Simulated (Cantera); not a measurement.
Input (Python, Cantera):

```python
import numpy as np
import cantera as ct

gas = ct.Solution("gri30.yaml")
gas.TPX = 548, 13000, {'C2H6': 1, 'O2': 4.43, 'N2': 16.7}
flame = ct.FreeFlame(gas, width=0.17)
flame.set_refine_criteria(ratio=3, slope=0.08, curve=0.16)
flame.transport_model = "mixture-averaged"
flame.solve(loglevel=0, auto=True)
z, T = flame.grid, flame.T
thick = (T[-1] - T[0]) / np.gradient(T, z).max()
show = ['C2H6', 'O2', 'O', 'CH2CO', 'C2H4', 'HCN']
print(f"laminar burning velocity  {flame.velocity[0] * 100:.3f} cm/s")
print(f"burnt temperature         {T[-1]:.1f} K")
print(f"thermal thickness         {thick * 1e3:.4f} mm")
print(f"grid points               {len(z)}")
z0 = z[flame.heat_release_rate.argmax()]
print(f"{'z/mm':>9s}{'T/K':>9s}{'u/(m/s)':>9s}" + "".join(f"{s:>11s}" for s in show))
rows = []
for k in (-3, -2, -1.5, -1, -0.5, -0.25, 0, 0.25, 0.5, 1, 2, 4, 8):
    zz = z0 + k * thick
    rows.append([k * thick, np.interp(zz, z, T), np.interp(zz, z, flame.velocity),
                 *(np.interp(zz, z, flame.X[gas.species_index(s)]) for s in show)])
    print(f"{rows[-1][0] * 1e3:9.3f}{rows[-1][1]:9.1f}{rows[-1][2]:9.3f}" + "".join(f"{x:11.3e}" for x in rows[-1][3:]))
```

It prints:

```
laminar burning velocity  130.733 cm/s
burnt temperature         2161.0 K
thermal thickness         2.0712 mm
grid points               154
     z/mm      T/K  u/(m/s)       C2H6         O2          O      CH2CO       C2H4        HCN
   -6.214    548.1    1.308  4.516e-02  2.000e-01  2.792e-13  1.610e-09  1.709e-07  8.112e-12
   -4.142    549.2    1.313  4.509e-02  1.997e-01  3.605e-11  3.971e-08  3.321e-06  1.583e-10
   -3.107    554.1    1.327  4.496e-02  1.990e-01  1.090e-09  3.164e-07  2.161e-05  1.043e-09
   -2.071    591.0    1.423  4.415e-02  1.954e-01  3.897e-08  4.787e-06  2.215e-04  1.151e-08
   -1.036    883.9    2.168  3.422e-02  1.699e-01  2.796e-06  1.162e-04  2.131e-03  1.704e-07
   -0.518   1244.3    3.111  1.671e-02  1.355e-01  5.823e-05  4.160e-04  3.693e-03  4.988e-07
    0.000   1598.4    4.060  1.669e-03  9.466e-02  1.086e-03  6.020e-04  2.088e-03  1.036e-06
    0.518   1727.6    4.403  1.408e-05  7.048e-02  5.086e-03  1.714e-04  1.685e-04  8.700e-07
    1.036   1753.5    4.461  2.722e-08  6.073e-02  7.780e-03  1.417e-05  4.508e-06  3.805e-07
    2.071   1777.9    4.502  5.395e-13  5.439e-02  9.179e-03  5.624e-08  4.072e-09  5.171e-08
    4.142   1808.7    4.559  4.196e-19  5.112e-02  9.310e-03  8.125e-12  1.173e-13  1.209e-09
    8.285   1848.8    4.645  1.456e-24  4.966e-02  8.552e-03  7.122e-16  2.416e-18  8.958e-12
   16.570   1905.8    4.769 -1.474e-30  4.837e-02  7.155e-03  2.358e-21  6.461e-26  9.554e-14
```

Detailed kinetics in Cantera: GRI-Mech 3.0 (53 species, 325 reactions). Burning velocities carry a grid error of a few per cent, more on coarse grids.
